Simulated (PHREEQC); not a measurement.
0.55 g of hydrous ferric oxide (600 m²/g; 0.2 weak and 0.005 strong sites per Fe, Dzombak-Morel constants, diffuse double layer) in 1 kg of water with 0.1 mol/kgw of an inert sodium salt and 0.035 mmol/kgw PbCl2, 0.15 mmol/kgw NiCl2 and 0.054 mmol/kgw CdCl2, at 25 °C; the pH is set by adding NaOH or the inert anion's acid. Oxygen alone is held at its pressure in air (log pO2 = -0.68). No CO2 enters from the air. Precipitation was switched off in this run.

Base run: PHREEQC, ion-association model, wateq4f.dat. Each further column changes one thing. The table gives Ni sorbed (%).

```csv
pH,base,no electrostatic term (-no_edl),background salt from 0.1 to 0.01 mol/kgw,oxide from 0.55 to 2.8 g/kgw,0.0002 mol/kgw Na2SO4 added
3,0.0,0.0,0.0,0.0,0.0
3.38,0.0,0.0,0.0,0.0,0.0
4.12,0.0,0.0,0.0,0.1,0.0
4.5,0.0,0.0,0.0,0.4,0.0
4.88,0.1,0.1,0.1,2.0,0.1
5.62,0.7,1.5,0.7,21.9,0.8
6,2.7,7.4,2.8,43.3,3.3
6.38,10.5,28.4,11.2,65.7,12.1
7.12,61.0,87.3,64.2,95.6,62.7
7.5,85.0,96.0,87.5,99.0,85.4
7.88,95.7,98.6,96.9,99.8,95.8
8.62,99.8,99.7,99.9,100.0,99.8
9,99.9,99.8,100.0,100.0,99.9
```

The oxide is taken as insoluble; below pH 4 it would dissolve. In at least one series the solution becomes supersaturated in solids that the run did not let form, among them Ni(OH)2.
